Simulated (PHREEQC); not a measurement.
Predominance of Mn at 25 °C: total Mn 0.0001 mol/kgw, in an inert sodium salt; pH is set by adding NaOH or an inert acid, and the ionic strength runs from 0.011 to 0.15 mol/kgw over the map. No CO2 enters from the air. The second axis is pe, inside the stability field of water, with full redox equilibrium. Only these solids could form: Pyrochroite, Pyrolusite, Manganite, Hausmannite, Bixbyite.  Each point names the form that holds most of the Mn.

All values are PHREEQC results (ion-association model, wateq4f.dat), not measurements.

Task: At pe = 10, how does the predominant form change with pH (grid from 1 to 10, step 1)?

Result: Mn+2 at pH 1 to 6; Pyrolusite (solid) at pH 7 to 10.

Task: At pe = -2, how does the predominant form change with pH (grid from 3 to 13, step 1)?

Result: Mn+2 at pH 3 to 9; Hausmannite (solid) at pH 10 to 13.

Phases and species missing from the database can't appear, and slow reactions may keep a real system off this map.
